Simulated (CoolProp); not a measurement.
The fluid at 298.15 K and 2.83 MPa flows at 0.41 m/s in a round tube of 2 mm bore and 15 µm roughness, fully developed (64/Re and Nu = 3.66 if laminar; Colebrook and Gnielinski if turbulent). The same conditions are run with several fluids, on thermodynamics alone (safety and materials aside).

Model: reference Helmholtz-energy equation of state of each fluid (CH2F2 (R32): Tillner-Roth 1997; n-hexane: Thol 2019; ethanol: Schroeder 2014; R1234yf: Lemmon 2022), in CoolProp.

Rank CH2F2 (R32), n-hexane, ethanol, R1234yf by Reynolds number, highest first.

CH2F2 (R32) (6950), R1234yf (5910), n-hexane (1760), ethanol (587)

```json
[
 {"fluid": "CH2F2 (R32)", "Darcy friction factor": "0.0426", "pressure drop (Pa/m)": "1730", "heat-transfer coefficient (W/(m² K))": "2560", "mass flow (kg/h)": "4.49"},
 {"fluid": "n-hexane", "Darcy friction factor": "0.0364", "pressure drop (Pa/m)": "1010", "heat-transfer coefficient (W/(m² K))": "222", "mass flow (kg/h)": "3.05"},
 {"fluid": "ethanol", "Darcy friction factor": "0.109", "pressure drop (Pa/m)": "3610", "heat-transfer coefficient (W/(m² K))": "302", "mass flow (kg/h)": "3.65"},
 {"fluid": "R1234yf", "Darcy friction factor": "0.0437", "pressure drop (Pa/m)": "2030", "heat-transfer coefficient (W/(m² K))": "1340", "mass flow (kg/h)": "5.13"}
]
```

Transport values come from each fluid's own correlations; those of CH2F2 (R32), R1234yf are estimates that may be off by 10 % or more.
